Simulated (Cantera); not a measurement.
Cantera run, input and output.

```python
import numpy as np
import cantera as ct

gas = ct.Solution("gri30.yaml")
gas.TPX = 1525, 1000000, {'C2H4': 0.0034, 'O2': 0.009, 'N2': 1}
reactor = ct.IdealGasConstPressureReactor(gas, energy="off", clone=False)
net = ct.ReactorNet([reactor])
net.rtol, net.atol = 1e-08, 1e-18
show = ['C2H4', 'O2', 'CH3', 'NO', 'O', 'C2H6', 'CH4']
times = np.geomspace(5e-06, 4, 11)

steps = ct.SolutionArray(gas, extra=["t"])
rows = []
print(f"{'t/s':>10s}{'T/K':>9s}{'P/Pa':>11s}" + "".join(f"{s:>11s}" for s in show))
for t in times:
    while net.time < t:
        t_next = net.step()
        steps.append(gas.state, t=t_next)
    rows.append([np.interp(t, steps.t, y) for y in (steps.T, steps.P, *steps(*show).X.T)])
    print(f"{t:10.3e}{rows[-1][0]:9.1f}{rows[-1][1]:11.4g}" + "".join(f"{x:11.3e}" for x in rows[-1][2:]))
rate = np.gradient(steps.T, steps.t)
print("integrator steps:", len(steps.t))
if steps.T.max() > steps.T[0] + 200:
    print(f"time of steepest temperature rise: {steps.t[rate.argmax()]:.4e} s")
gas.TPX = 1525, 1000000, {'C2H4': 0.0034, 'O2': 0.009, 'N2': 1}
gas.equilibrate("TP")
print(f"equilibrium (TP): T = {gas.T:.1f} K  " + "  ".join(f"{s} {gas[s].X[0]:.3e}" for s in show))
```

Result:

```
       t/s      T/K       P/Pa       C2H4         O2        CH3         NO          O       C2H6        CH4
 5.000e-06   1525.0      1e+06  3.358e-03  8.890e-03  7.651e-09  8.611e-16  2.252e-09  2.425e-14  6.889e-11
 1.947e-05   1525.0      1e+06  3.333e-03  8.873e-03  5.553e-06  2.220e-12  1.215e-06  1.587e-08  1.742e-07
 7.579e-05   1525.0      1e+06  6.796e-05  3.413e-03  2.348e-05  1.454e-06  3.871e-05  1.175e-06  1.999e-04
 2.951e-04   1525.0      1e+06  8.683e-19  5.116e-04  3.149e-12  7.076e-06  5.388e-05  1.594e-20  3.527e-11
 1.149e-03   1525.0      1e+06  6.113e-21  1.716e-05  1.836e-14  7.697e-06  1.498e-06  7.721e-24  1.510e-13
 4.472e-03   1525.0      1e+06  1.005e-20  5.681e-07  8.019e-15  7.507e-06  2.345e-08  3.954e-24  9.645e-14
 1.741e-02   1525.0      1e+06  1.154e-20  4.670e-08  3.317e-15  7.264e-06  8.684e-10  1.453e-24  9.688e-14
 6.778e-02   1525.0      1e+06  1.107e-20  4.816e-09  1.302e-15  7.013e-06  6.702e-11  3.486e-25  1.094e-13
 2.639e-01   1525.0      1e+06  1.015e-20  2.243e-10  1.172e-15  6.622e-06  2.303e-11  2.606e-25  1.626e-13
 1.027e+00   1525.0      1e+06  7.836e-21  7.410e-11  2.026e-15  5.575e-06  1.955e-11  6.316e-25  3.035e-13
 4.000e+00   1525.0      1e+06  3.795e-21  5.821e-11  2.447e-15  3.536e-06  1.526e-11  8.805e-25  4.032e-13
integrator steps: 2366
equilibrium (TP): T = 1525.0 K  C2H4 1.107e-22  O2 4.804e-11  CH3 1.888e-16  NO 2.347e-08  O 1.249e-11  C2H6 5.725e-27  CH4 3.327e-14
```

Model: GRI-Mech 3.0 (53 species, 325 reactions), integrated in Cantera. GRI-Mech 3.0 was tuned for natural gas; its chemistry of ethylene as a main component is partial and can be far from experiment.
